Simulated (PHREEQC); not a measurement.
Part of a PHREEQC output (ion-association model, wateq4f.dat) (species under 1e-09 mol/kgw left out):

```
Initial solution 1.

-----------------------------Solution composition------------------------------

	Elements           Molality       Moles

	F                 3.208e-02   3.208e-02
	Na                8.300e-05   8.300e-05

----------------------------Description of solution----------------------------

                                       pH  =   2.366      Charge balance
                                       pe  =   4.000
                        Activity of water  =   0.999
                 Ionic strength (mol/kgw)  =   4.679e-03
                       Mass of water (kg)  =   1.000e+00
                 Total alkalinity (eq/kg)  =  -3.200e-02
                       Temperature (°C)  =  20.00
                  Electrical balance (eq)  =  -4.396e-15
 Percent error, 100*(Cat-|An|)/(Cat+|An|)  =  -0.00
                               Iterations  =   8
                                  Total H  = 1.110444e+02
                                  Total O  = 5.550622e+01

----------------------------Distribution of species----------------------------

                                               Log       Log       Log    mole V
   Species          Molality    Activity  Molality  Activity     Gamma  cm³/mol

   H+              4.596e-03   4.301e-03    -2.338    -2.366    -0.029      0.00
   H2O             5.551e+01   9.994e-01     1.744    -0.000     0.000     18.05
F             3.208e-02
   HF              2.357e-02   2.359e-02    -1.628    -1.627     0.000     (0)
   F-              4.305e-03   3.998e-03    -2.366    -2.398    -0.032     (0)
   H2F2            1.732e-03   1.733e-03    -2.762    -2.761     0.000     (0)
   HF2-            3.737e-04   3.471e-04    -3.427    -3.460    -0.032     (0)
   NaF             1.771e-07   1.773e-07    -6.752    -6.751     0.000     (0)
Na            8.300e-05
   Na+             8.282e-05   7.705e-05    -4.082    -4.113    -0.031     (0)
   NaF             1.771e-07   1.773e-07    -6.752    -6.751     0.000     (0)

------------------------------Saturation indices-------------------------------

  Phase               SI** log IAP   log K(293 K,   1 atm)

  H2(g)           -12.73    -15.86   -3.13  H2
  H2O(g)           -1.64     -0.00    1.64  H2O
  O2(g)           -59.45    -62.30   -2.85  O2

**For a gas, SI = log10(fugacity). Fugacity = pressure * phi / 1 atm.
  For ideal gases, phi = 1.
```

Task: What share of the F does its main species hold, and what mean charge does dissolved F carry?

Result: HF holds 73 % of the F; over all its species the charge per F is -0.15.

This is a speciation only: nothing precipitates in the calculation. wateq4f.dat counts part of the HF as a dimer, H2F2, which phreeqc.dat doesn't know; its constant is uncertain. Rows of some solids may be left out of the saturation table. The pe isn't typed and stays at its default of 4, so the indices of metals, sulfur and redox gases mean little.
